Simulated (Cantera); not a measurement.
A Cantera script and what it prints.

```python
import numpy as np
import cantera as ct

gas_names = """
    H HNO HNO2 HNO3 HO2 H2 H2O H2O2 N NH NH2 NH3 NH2OH NO NO2 NO3 N2 N2H2 N2H4 N2O O OH O2 O3 Ti TiO
    TiO2
""".split()
cond_names = """
    H2O(s) H2O(L) Ti(a) Ti(b) Ti(L) TiN(s) TiN(L) TiO(a) TiO(b) TiO(L) TiO2(ru) TiO2(L) Ti2O3(a)
    Ti2O3(b) Ti2O3(L) Ti3O5(a) Ti3O5(b) Ti3O5(L) Ti4O7(s) Ti4O7(L)
""".split()


def load(file, names, dense=False):
    # The tables refer to 1 bar. Condensed volumes are neglected.
    table = {s.name: s for s in ct.Species.list_from_file(file)}
    out = []
    for n in names:
        d = dict(table[n].input_data)
        d["thermo"] = dict(d["thermo"], **{"reference-pressure": 1e5})
        if dense:
            d["equation-of-state"] = {"model": "constant-volume", "density": "1e6 g/cm^3"}
        out.append(ct.Species.from_dict(d))
    return out


gas = ct.Solution(thermo="ideal-gas", species=load("nasa_gas.yaml", gas_names))
cond = {s.name: ct.Solution(thermo="fixed-stoichiometry", species=[s], name=s.name)
        for s in load("nasa_condensed.yaml", cond_names, dense=True)}
atoms = {
    'TiN': {'Ti': 1, 'N': 1},
    'O2': {'O': 2},
    'H2': {'H': 2},
}
top_T = {}  # K; cautious upper limits of use, not melting points


def equilibrate(T, P, feed):
    n = {}
    for name, mol in feed.items():
        for a, k in atoms[name].items():
            n[a] = n.get(a, 0.0) + k * mol
    gas.TPX = T, P, n
    mass = sum(n.values()) * gas.mean_molecular_weight
    gas.equilibrate("TP")
    valid = [c for c in cond.values() if c.min_temp <= T <= top_T.get(c.name, c.max_temp)]
    mix = ct.Mixture([(gas, mass / gas.mean_molecular_weight)] + [(c, 0.0) for c in valid])
    mix.T, mix.P = T, P
    mix.equilibrate("TP", solver="vcs", rtol=1e-11, max_steps=5000)
    return mix


results = []
P = 3.1  # Pa
for T in [1200, 1250, 1300, 1350, 1400, 1450, 1500, 1550, 1600, 1650, 1700, 1750, 1800]:
    for m in [0.98, 1.7, 3, 5.4, 9.5, 17, 29, 52, 92]:
        feed = {'TiN': 1, 'O2': 0.23, 'H2': m}  # mol
        mix = equilibrate(T, P, feed)
        results.append((T, P, feed, dict(zip(mix.species_names, mix.species_moles))))

for T, P, feed, n in results:
    print(f"{T:7g} {feed['H2']:10.4g}  " + (" + ".join(c for c in cond_names if n.get(c, 0) > 1e-12) or "gas only"))
```

Result:

```
   1200       0.98  TiN(s) + Ti2O3(b)
   1200        1.7  TiN(s) + Ti2O3(b)
   1200          3  TiN(s) + Ti2O3(b)
   1200        5.4  TiN(s) + Ti2O3(b)
   1200        9.5  TiN(s) + Ti2O3(b)
   1200         17  TiN(s) + Ti2O3(b)
   1200         29  TiN(s) + Ti2O3(b)
   1200         52  TiN(s) + Ti2O3(b)
   1200         92  TiN(s) + Ti2O3(b)
   1250       0.98  TiN(s) + Ti2O3(b)
   1250        1.7  TiN(s) + Ti2O3(b)
   1250          3  TiN(s) + Ti2O3(b)
   1250        5.4  TiN(s) + Ti2O3(b)
   1250        9.5  TiN(s) + Ti2O3(b)
   1250         17  TiN(s) + Ti2O3(b)
   1250         29  TiN(s) + Ti2O3(b)
   1250         52  TiN(s) + Ti2O3(b)
   1250         92  TiN(s) + Ti2O3(b)
   1300       0.98  TiN(s) + Ti2O3(b)
   1300        1.7  TiN(s) + Ti2O3(b)
   1300          3  TiN(s) + Ti2O3(b)
   1300        5.4  TiN(s) + Ti2O3(b)
   1300        9.5  TiN(s) + Ti2O3(b)
   1300         17  TiN(s) + Ti2O3(b)
   1300         29  TiN(s) + Ti2O3(b)
   1300         52  TiN(s) + Ti2O3(b)
   1300         92  TiN(s) + Ti2O3(b)
   1350       0.98  TiN(s) + Ti2O3(b)
   1350        1.7  TiN(s) + Ti2O3(b)
   1350          3  TiN(s) + Ti2O3(b)
   1350        5.4  TiN(s) + Ti2O3(b)
   1350        9.5  TiN(s) + Ti2O3(b)
   1350         17  TiN(s) + Ti2O3(b)
   1350         29  TiN(s) + Ti2O3(b)
   1350         52  TiN(s) + Ti2O3(b)
   1350         92  TiN(s) + Ti2O3(b)
   1400       0.98  TiN(s) + Ti2O3(b)
   1400        1.7  TiN(s) + Ti2O3(b)
   1400          3  TiN(s) + Ti2O3(b)
   1400        5.4  TiN(s) + Ti2O3(b)
   1400        9.5  TiN(s) + Ti2O3(b)
   1400         17  TiN(s) + Ti2O3(b)
   1400         29  TiN(s) + Ti2O3(b)
   1400         52  TiN(s) + Ti2O3(b)
   1400         92  TiN(s) + Ti2O3(b)
   1450       0.98  TiN(s) + Ti2O3(b)
   1450        1.7  TiN(s) + Ti2O3(b)
   1450          3  TiN(s) + Ti2O3(b)
   1450        5.4  TiN(s) + Ti2O3(b)
   1450        9.5  TiN(s) + Ti2O3(b)
   1450         17  TiN(s) + Ti2O3(b)
   1450         29  TiN(s) + Ti2O3(b)
   1450         52  TiN(s) + Ti2O3(b)
   1450         92  TiN(s) + Ti2O3(b)
   1500       0.98  TiN(s) + Ti2O3(b)
   1500        1.7  TiN(s) + Ti2O3(b)
   1500          3  TiN(s) + Ti2O3(b)
   1500        5.4  TiN(s) + Ti2O3(b)
   1500        9.5  TiN(s) + Ti2O3(b)
   1500         17  TiN(s) + Ti2O3(b)
   1500         29  TiN(s) + Ti2O3(b)
   1500         52  TiN(s) + Ti2O3(b)
   1500         92  TiN(s) + Ti2O3(b)
   1550       0.98  TiN(s) + Ti2O3(b)
   1550        1.7  TiN(s) + Ti2O3(b)
   1550          3  TiN(s) + Ti2O3(b)
   1550        5.4  TiN(s) + Ti2O3(b)
   1550        9.5  TiN(s) + Ti2O3(b)
   1550         17  TiN(s) + Ti2O3(b)
   1550         29  TiN(s) + Ti2O3(b)
   1550         52  TiN(s) + TiO(b)
   1550         92  TiN(s) + TiO(b)
   1600       0.98  TiN(s) + Ti2O3(b)
   1600        1.7  TiN(s) + Ti2O3(b)
   1600          3  TiN(s) + Ti2O3(b)
   1600        5.4  TiN(s) + Ti2O3(b)
   1600        9.5  TiN(s) + Ti2O3(b)
   1600         17  TiN(s) + TiO(b)
   1600         29  TiN(s) + TiO(b)
   1600         52  TiN(s) + TiO(b)
   1600         92  TiN(s) + TiO(b)
   1650       0.98  TiN(s) + Ti2O3(b)
   1650        1.7  TiN(s) + Ti2O3(b)
   1650          3  TiN(s) + Ti2O3(b)
   1650        5.4  TiN(s) + TiO(b)
   1650        9.5  TiN(s) + TiO(b)
   1650         17  TiN(s) + TiO(b)
   1650         29  TiN(s) + TiO(b)
   1650         52  TiN(s) + TiO(b)
   1650         92  TiN(s) + TiO(b)
   1700       0.98  TiN(s) + Ti2O3(b)
   1700        1.7  TiN(s) + TiO(b)
   1700          3  TiN(s) + TiO(b)
   1700        5.4  TiN(s) + TiO(b)
   1700        9.5  TiN(s) + TiO(b)
   1700         17  TiN(s) + TiO(b)
   1700         29  TiN(s) + TiO(b)
   1700         52  TiN(s) + TiO(b)
   1700         92  TiN(s) + TiO(b)
   1750       0.98  TiN(s) + TiO(b)
   1750        1.7  TiN(s) + TiO(b)
   1750          3  TiN(s) + TiO(b)
   1750        5.4  TiN(s) + TiO(b)
   1750        9.5  TiN(s) + TiO(b)
   1750         17  TiN(s) + TiO(b)
   1750         29  TiN(s) + TiO(b)
   1750         52  TiN(s) + TiO(b)
   1750         92  TiN(s) + TiO(b)
   1800       0.98  TiN(s) + TiO(b)
   1800        1.7  TiN(s) + TiO(b)
   1800          3  TiN(s) + TiO(b)
   1800        5.4  TiN(s) + TiO(b)
   1800        9.5  TiN(s) + TiO(b)
   1800         17  TiN(s) + TiO(b)
   1800         29  TiN(s) + TiO(b)
   1800         52  TiN(s) + TiO(b)
   1800         92  TiN(s) + TiO(b)
```

Cantera equilibrium calculation (NASA polynomials, part measured and part estimated; ideal gas, pure solids and liquids). Mutual solubility and eutectic melting of coexisting phases are not modelled. TiN, TiO: taken at fixed stoichiometry. Condensed phases not in the tables: solid solutions among these carbides, nitrides and lower oxides.
